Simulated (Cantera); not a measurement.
# Reactions in the system F-O-Sr

Cantera with NASA thermochemical tables; ideal gases at 1 bar, condensed phases pure. Values are per mole of reaction as written; species without (g) are pure solids or liquids, kept so even where they would boil at 1 bar.

2 SrO + 4 F(g) = 2 SrF2 + O2(g)

```json
[
 {"T (K)": "2698", "ΔH° (kJ)": "-1435.7", "ΔS° (J/K)": "-300.6", "ΔG° (kJ)": "-624.8", "log10 K": "12.10", "condensed phases": "SrO(s), SrF2(l)"},
 {"T (K)": "2773", "ΔH° (kJ)": "-1434.4", "ΔS° (J/K)": "-300.1", "ΔG° (kJ)": "-602.3", "log10 K": "11.34", "condensed phases": "SrO(s), SrF2(l)"},
 {"T (K)": "2848", "ΔH° (kJ)": "-1433.1", "ΔS° (J/K)": "-299.6", "ΔG° (kJ)": "-579.8", "log10 K": "10.63", "condensed phases": "SrO(s), SrF2(l)"},
 {"T (K)": "2923", "ΔH° (kJ)": "-1431.8", "ΔS° (J/K)": "-299.2", "ΔG° (kJ)": "-557.3", "log10 K": "9.96", "condensed phases": "SrO(s), SrF2(l)"},
 {"T (K)": "2998", "ΔH° (kJ)": "-1581.0", "ΔS° (J/K)": "-349.9", "ΔG° (kJ)": "-531.8", "log10 K": "9.27", "condensed phases": "SrO(l), SrF2(l)"}
]
```
